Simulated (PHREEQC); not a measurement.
0.69 mol of Pyrite (FeS2) reacts with 1 kg of water holding 0.065 mol/kgw NaCl at 25 °C by the database's rate law, with log area 0.9 (m² per mol), exponents 0.67, 0.5 (O2) and -0.11 (H+). O2 is buffered at 0.21 atm. CO2 from the air is kept out. No other solid was allowed to form.

The numbers come from PHREEQC with the ion-association model, phreeqc.dat.

Predict pH, dissolved Fe (mol/kgw), dissolved S (mol/kgw) at time (s) = 6340, 15900, 100000, 2520000.


```csv
time (s),pH,dissolved Fe (mol/kgw),dissolved S (mol/kgw)
6340,4.53,1.24e-5,2.47e-5
15900,4.19,2.85e-5,5.71e-5
100000,3.55,0.000152,0.000304
2520000,2.58,0.00294,0.00589
```

Along this series the solution becomes supersaturated in solids that the run did not let form, among them Fe(OH)3(a). Species that the database lacks are ignored.
